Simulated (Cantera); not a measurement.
An isothermal, constant-pressure homogeneous reactor starts with C2H6 : O2 : N2 = 0.018 : 0.006 : 1 (molar parts), equivalence ratio 10, at 1575 K and 1.00 bar.

Detailed kinetics in Cantera: GRI-Mech 3.0 (53 species, 325 reactions). GRI-Mech 3.0 stops at C3 and has no aromatics, soot or wall deposition, so with more carbon than oxygen in the feed, carbon stays in small species such as C2H2 where larger ones or solid carbon would form.

x: mole fraction; the columns are a selection and need not sum to one.

```tsv
t (s)	x C2H6	x O2	x H2O2	x N2O	x C2H4	x CO2	x NO
9.00e-5	0.00884	0.00531	1.46e-8	4.37e-10	0.00636	2.60e-5	8.61e-9
0.000184	0.00323	0.00441	2.10e-8	1.06e-9	0.00913	6.31e-5	2.26e-8
0.000377	0.000417	0.00292	1.20e-8	1.86e-9	0.00694	0.000132	5.59e-8
0.000772	7.67e-5	0.00175	3.96e-9	2.07e-9	0.00331	0.000192	8.09e-8
0.00158	3.58e-5	0.00103	1.49e-9	1.76e-9	0.00124	0.000226	8.45e-8
0.00324	1.82e-5	0.000571	6.42e-10	1.22e-9	0.000399	0.000245	7.95e-8
0.00663	8.82e-6	0.000288	2.79e-10	6.81e-10	0.000151	0.000257	7.21e-8
0.0136	4.04e-6	0.000126	1.08e-10	2.93e-10	8.40e-5	0.000264	6.52e-8
0.0278	1.98e-6	4.43e-5	3.41e-11	8.77e-11	6.30e-5	0.000270	5.94e-8
0.0569	1.27e-6	9.39e-6	6.82e-12	1.55e-11	5.65e-5	0.000276	5.36e-8
0.117	?	?	<1e-12	1.14e-12	5.51e-5	0.000285	?
0.239	8.48e-7	1.98e-9	<1e-12	<1e-12	5.49e-5	0.000298	3.42e-8
0.488	6.18e-7	<1e-12	<1e-12	<1e-12	5.50e-5	0.000312	1.97e-8
1.00	?	<1e-12	<1e-12	<1e-12	5.56e-5	0.000315	?
```

What belongs in the gaps?


- 0.117, x C2H6: 1.03e-6
- 0.117, x O2: 5.73e-7
- 0.117, x NO: 4.58e-8
- 1.00, x C2H6: 3.85e-7
- 1.00, x NO: 7.86e-9
